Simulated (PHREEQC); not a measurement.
TMAH is added in steps, without added water, to 1 kg of water holding 0.0044 mol MgBr2, 7.8e-05 mol Ba(OH)2 and 5.9e-05 mol CsOH, at 35 °C. Oxygen is held at 0.21 atm. CO2 from the air is kept out. Solids allowed: Brucite. Others were left out.

Base run: PHREEQC, ion-association model, wateq4f.dat. Each further column changes one thing. The table gives pH.

| TMAH added (mol) | base | Ba(OH)2 replaced by BaBr2 at the same molality | diluted 2-fold with water | MgBr2 from 0.0044 to 0.00396 mol/kgw | no solid may form |
|---|---|---|---|---|---|
| 0 | 9.38 | 9.07 | 9.46 | 9.40 | 9.64 |
| 0.00125 | 9.41 | 9.41 | 9.57 | 9.43 | 10.50 |
| 0.0025 | 9.45 | 9.44 | 9.68 | 9.48 | 10.80 |
| 0.003125 | 9.47 | 9.47 | [?] | 9.50 | [?] |
| 0.004375 | 9.53 | 9.52 | 10.14 | 9.57 | 11.07 |
| 0.005625 | 9.60 | 9.59 | 10.78 | 9.67 | 11.20 |
| 0.006875 | 9.71 | 9.69 | 11.06 | 9.84 | 11.30 |
| 0.0075 | 9.79 | 9.77 | 11.15 | 10.01 | [?] |
| 0.00875 | 10.20 | 10.11 | [?] | 10.67 | 11.43 |
| 0.01 | 10.80 | 10.75 | 11.40 | 11.00 | [?] |

What belongs in the gaps?


- 0.003125, diluted 2-fold with water: 9.76
- 0.003125, no solid may form: 10.91
- 0.0075, no solid may form: 11.35
- 0.00875, diluted 2-fold with water: 11.29
- 0.01, no solid may form: 11.49

(CH3)4N+ isn't in the database: it is added as a free cation with an ion size of 4 Å. In at least one series the solution becomes supersaturated in solids that the run did not let form, among them Brucite.
